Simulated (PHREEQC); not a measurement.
Make-up at 25 °C: 5.9 mmol/kgw KHCO3, 0.049 mmol/kgw KOH and 13 mmol/kgw NaCl. Closed to the air; pH follows from the charge balance.

Model: Pitzer model, pitzer.dat, run in PHREEQC.

Q: Give the saturation index SI = log(IAP/K) of Halite (NaCl), Sylvite (KCl), before anything precipitates. Which could form?

A: Halite -5.46; Sylvite -5.14. All of them are undersaturated. (pH 8.35.)
